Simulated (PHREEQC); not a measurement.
## Silver or lead bath: speciation

Solution (20 °C): 7.2e-05 mol Ag2SO4, 0.00029 mol HBF4 and 0.00011 mol Na2SO4 per kg of water. Closed to the air; pH follows from the charge balance.

Equilibrium calculation in PHREEQC: ion-association model, wateq4f.dat.

Each row changes one thing in this solution. No solid was allowed to form.

```tsv
case	pH	ionic strength (mol/kgw)	F- (mol/kgw)	HF (mol/kgw)	SO4-2 (mol/kgw)	HSO4- (mol/kgw)	SI of Mirabilite (Na2SO4:10H2O)	SI of Ag2O (Ag2O)
as made	3.22	0.00117	0.000632	0.000508	0.000173	8.23e-6	-9.82	-14.00
temperature from 20 to 70 °C	3.37	0.000973	0.000462	0.000690	0.000162	1.88e-5	-11.92	-12.57
1.1e-05 mol/kgw CO2 added	3.22	0.00117	0.000632	0.000508	0.000173	8.23e-6	-9.82	-14.00
diluted 5-fold with water	3.74	0.000294	0.000186	4.56e-5	3.58e-5	5.38e-7	-11.86	-14.33
Ag2SO4 from 7.2e-05 to 0.000108 mol/kgw	3.22	0.00127	0.000633	0.000506	0.000207	9.78e-6	-9.75	-13.65
8.3e-05 mol/kgw Ba(NO3)2 added	3.22	…	0.000633	0.000506	…	7.93e-6	-9.84	-14.00
Na2SO4 from 0.00011 to 2.2e-05 mol/kgw	3.21	0.000909	…	0.000510	8.95e-5	4.33e-6	-11.50	-14.00
```

Question: Complete the blanks.

Answer: 
- 8.3e-05 mol/kgw Ba(NO3)2 added, ionic strength (mol/kgw): 0.00140
- 8.3e-05 mol/kgw Ba(NO3)2 added, SO4-2 (mol/kgw): 0.000169
- Na2SO4 from 0.00011 to 2.2e-05 mol/kgw, F- (mol/kgw): 0.000629

Some of these states are supersaturated (in Barite, for instance). Away from 25 °C the constants follow the database's enthalpies or fits; those with neither stay at their 25 °C values. Real BF4- forms and hydrolyses slowly; the run takes it at equilibrium.
